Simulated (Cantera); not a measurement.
A closed system holds: 1 mol CHF3, 7.4 mol H2, at 59.0 Pa.

Method: chemical equilibrium by Gibbs-energy minimisation in Cantera with the NASA 1993 tables (ideal gas, pure condensed phases). Candidate condensed phases: C, C6H6, C7H8, C8H18; 95 gas species. Equilibrium is a limit: real reactors are often held back by kinetics, nucleation or transport. All values below are at 1698 K.

Base state: H2 0.677, HF 0.318, H 0.00490, C2H2 (acetylene) 4.88e-5 (mole fractions); condensed: C(graphite).

Question: What changes in the equilibrium state with this change: H2 from 7.4 to 0.047 mol?

Answer: 
```csv
species,before,after
HF,0.318,0.688
CF4,<1e-9,0.291
CF2,<1e-9,0.0128
H2,0.677,2.89e-9
CF3,<1e-9,0.000662
C2H2 (acetylene),4.88e-5,<1e-9
"C(graphite), mol",0.999,0.516
```
Gases not in the tables: C2F6 and larger saturated fluorocarbons.
